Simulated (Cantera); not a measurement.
Cantera run, input and output.

```python
import numpy as np
import cantera as ct

gas = ct.Solution("gri30.yaml", transport_model="mixture-averaged")
show = ['NO', 'N2', 'O']

rows = []
print(f"{'T/K':>7s}{'rho':>11s}{'cp':>10s}{'mu':>11s}{'lambda':>11s}{'Pr':>7s}" + "".join(f"{'D_' + s:>11s}" for s in show))
for T in [400, 550, 700, 850, 1000, 1150, 1300, 1450, 1600]:
    gas.TPX = T, 60000, {'CO': 0.69, 'NH3': 0.86}
    Pr = gas.cp_mass * gas.viscosity / gas.thermal_conductivity
    D = [gas.mix_diff_coeffs_mole[gas.species_index(s)] for s in show]
    rows.append([gas.density, gas.cp_mass, gas.viscosity, gas.thermal_conductivity, Pr, *D])
    print(f"{T:7g}{gas.density:11.4e}{gas.cp_mass:10.1f}{gas.viscosity:11.4e}"
          f"{gas.thermal_conductivity:11.4e}{Pr:7.3f}" + "".join(f"{d:11.4e}" for d in D))
print("SI units: kg/m3, J/kg/K, Pa s, W/m/K, m2/s")
```

Output:

```
    T/K        rho        cp         mu     lambda     Pr       D_NO       D_N2        D_O
    400 3.9543e-01    1575.0 1.7651e-05 3.8184e-02  0.728 6.0407e-05 6.1301e-05 9.5836e-05
    550 2.8758e-01    1717.0 2.3161e-05 5.4598e-02  0.728 1.0638e-04 1.0795e-04 1.6768e-04
    700 2.2596e-01    1858.6 2.8245e-05 7.1860e-02  0.731 1.6177e-04 1.6417e-04 2.5404e-04
    850 1.8608e-01    1985.9 3.2964e-05 8.9384e-02  0.732 2.2568e-04 2.2904e-04 3.5356e-04
   1000 1.5817e-01    2104.5 3.7378e-05 1.0684e-01  0.736 2.9748e-04 3.0191e-04 4.6530e-04
   1150 1.3754e-01    2205.8 4.1537e-05 1.2404e-01  0.739 3.7669e-04 3.8230e-04 5.8854e-04
   1300 1.2167e-01    2294.8 4.5479e-05 1.4088e-01  0.741 4.6293e-04 4.6983e-04 7.2270e-04
   1450 1.0908e-01    2372.7 4.9235e-05 1.5729e-01  0.743 5.5589e-04 5.6417e-04 8.6731e-04
   1600 9.8857e-02    2440.6 5.2831e-05 1.7323e-01  0.744 6.5530e-04 6.6507e-04 1.0220e-03
SI units: kg/m3, J/kg/K, Pa s, W/m/K, m2/s
```

Model: GRI-Mech 3.0 (53 species, 325 reactions), integrated in Cantera. Polar gases are described roughly by these parameters. The composition is frozen, though it would react at the higher temperatures.
